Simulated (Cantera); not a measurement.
Cantera run, input and output.

```python
import numpy as np
import cantera as ct

gas = ct.Solution("gri30.yaml")
gas.TPX = 1248, 1000000, {'CH4': 0.0087, 'O2': 0.0042, 'N2': 1}
reactor = ct.IdealGasConstPressureReactor(gas, energy="off", clone=False)
net = ct.ReactorNet([reactor])
net.rtol, net.atol = 1e-08, 1e-18
show = ['CH4', 'O2', 'H2O2', 'NO2', 'CH2', 'CH2O']
times = np.geomspace(0.0004, 20, 9)

steps = ct.SolutionArray(gas, extra=["t"])
rows = []
print(f"{'t/s':>10s}{'T/K':>9s}{'P/Pa':>11s}" + "".join(f"{s:>11s}" for s in show))
for t in times:
    while net.time < t:
        t_next = net.step()
        steps.append(gas.state, t=t_next)
    rows.append([np.interp(t, steps.t, y) for y in (steps.T, steps.P, *steps(*show).X.T)])
    print(f"{t:10.3e}{rows[-1][0]:9.1f}{rows[-1][1]:11.4g}" + "".join(f"{x:11.3e}" for x in rows[-1][2:]))
rate = np.gradient(steps.T, steps.t)
print("integrator steps:", len(steps.t))
if steps.T.max() > steps.T[0] + 200:
    print(f"time of steepest temperature rise: {steps.t[rate.argmax()]:.4e} s")
gas.TPX = 1248, 1000000, {'CH4': 0.0087, 'O2': 0.0042, 'N2': 1}
gas.equilibrate("TP")
print(f"equilibrium (TP): T = {gas.T:.1f} K  " + "  ".join(f"{s} {gas[s].X[0]:.3e}" for s in show))
```

It prints:

```
       t/s      T/K       P/Pa        CH4         O2       H2O2        NO2        CH2       CH2O
 4.000e-04   1248.0      1e+06  8.589e-03  4.146e-03  1.637e-10  6.553e-22  1.238e-15  2.783e-09
 1.547e-03   1248.0      1e+06  8.589e-03  4.146e-03  2.533e-10  4.587e-20  2.197e-14  5.703e-08
 5.981e-03   1248.0      1e+06  8.587e-03  4.146e-03  2.377e-10  1.731e-18  7.012e-14  6.023e-07
 2.313e-02   1248.0      1e+06  8.580e-03  4.143e-03  3.196e-10  4.881e-17  9.704e-14  2.987e-06
 8.944e-02   1248.0      1e+06  8.541e-03  4.123e-03  6.645e-10  2.313e-15  2.417e-13  1.179e-05
 3.459e-01   1248.0      1e+06  8.186e-03  3.924e-03  1.972e-09  3.721e-13  3.540e-12  2.899e-05
 1.337e+00   1248.0      1e+06  4.338e-03  2.593e-04  5.183e-10  6.187e-12  1.065e-10  4.271e-06
 5.172e+00   1248.0      1e+06  4.145e-03  5.295e-06  3.424e-12  5.102e-14  1.769e-12  6.826e-08
 2.000e+01   1248.0      1e+06  4.005e-03  7.290e-10  4.740e-16  5.573e-19  2.581e-13  2.690e-09
integrator steps: 1583
equilibrium (TP): T = 1248.0 K  CH4 1.662e-04  O2 5.685e-24  H2O2 1.021e-24  NO2 3.594e-28  CH2 2.382e-15  CH2O 6.488e-10
```

Model: GRI-Mech 3.0 (53 species, 325 reactions), integrated in Cantera.
